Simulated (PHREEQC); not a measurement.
Solution (25 °C): 0.2 mol H3BO3 per kg of water. Closed to the air; pH follows from the charge balance.

Model: Pitzer model, pitzer.dat, run in PHREEQC.

Each row changes one thing in this solution. No solid was allowed to form.

| case | pH | ionic strength (mol/kgw) | B3O3(OH)4- (mol/kgw) | B(OH)4- (mol/kgw) | SI of Boric_acid,s (B(OH)3) |
|---|---|---|---|---|---|
| as made | 4.70 | 1.94e-5 | 1.34e-5 | 5.98e-6 | -0.67 |
| H3BO3 from 0.2 to 0.4 mol/kgw | 4.27 | 5.03e-5 | 4.56e-5 | 4.63e-6 | -0.37 |
| diluted 2-fold with water | 5.02 | 9.44e-6 | (withheld) | (withheld) | -0.97 |
| 0.0023 mol/kgw HBr added | 2.65 | 0.00230 | (withheld) | 5.56e-8 | -0.67 |
| H3BO3 from 0.2 to 0.3 mol/kgw | 4.46 | 3.31e-5 | 2.79e-5 | 5.26e-6 | -0.49 |

**Question.** Complete the blanks.

**Answer.** 
- diluted 2-fold with water, B3O3(OH)4- (mol/kgw): 3.30e-6
- diluted 2-fold with water, B(OH)4- (mol/kgw): 6.14e-6
- 0.0023 mol/kgw HBr added, B3O3(OH)4- (mol/kgw): 1.25e-7

Species that the database lacks are ignored.
